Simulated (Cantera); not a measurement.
Feed: 1 mol SF6, 0.12 mol H2, 0.9 mol O2, equilibrated at 2200 K and 10000 Pa.

Method: chemical equilibrium by Gibbs-energy minimisation in Cantera with the NASA 1993 tables (ideal gas, pure condensed phases). Candidate condensed phases: H2O, H2SO4, S; 43 gas species. The tables' values for SOF2, SF3 are old estimates; treat these amounts as uncertain. Kinetics and transport are ignored.

Base state: F 0.807, SO2 0.118, HF 0.0360, SOF2 0.0160, SF2 0.0103, O2 0.00649, SO 0.00357, SF3 0.000870 (mole fractions); condensed: gas only.

### Question
What changes in the equilibrium state with this change: temperature from 2200 K to 2923.15 K?

### Answer
```json
[
 {"species": "F", "before": "0.807", "after": "0.779"},
 {"species": "SO", "before": "0.00357", "after": "0.0615"},
 {"species": "SO2", "before": "0.118", "after": "0.0562"},
 {"species": "O", "before": "0.000689", "after": "0.0359"},
 {"species": "SOF2", "before": "0.0160", "after": "1.74e-5"},
 {"species": "S", "before": "3.18e-5", "after": "0.0144"},
 {"species": "SF2", "before": "0.0103", "after": "0.000170"},
 {"species": "O2", "before": "0.00649", "after": "0.0173"},
 {"species": "HF", "before": "0.0360", "after": "0.0325"},
 {"species": "SF4", "before": "0.000174", "after": "<1e-9"},
 {"species": "SO2F2", "before": "0.000409", "after": "4.42e-8"},
 {"species": "H", "before": "1.22e-8", "after": "3.44e-5"},
 {"species": "SF3", "before": "0.000870", "after": "3.16e-7"},
 {"species": "S2", "before": "9.22e-7", "after": "0.000514"}
]
```
The tables' values for SOF2 are old estimates; treat these amounts as uncertain.

### Question
What changes in the equilibrium state with this change: SF6 replaced by HBr?

### Answer
```tsv
species	before	after
Br	0	0.398
O2	0.00649	0.278
H2O	<1e-9	0.245
F	0.807	0
SO2	0.118	0
HBr	0	0.0557
HF	0.0360	0
SOF2	0.0160	0
SF2	0.0103	0
OH	3.80e-8	0.0149
SO	0.00357	0
H2	<1e-9	0.00168
Br2	0	0.00105
SF3	0.000870	0
SF	0.000674	0
```
Further candidate phases: Br2.
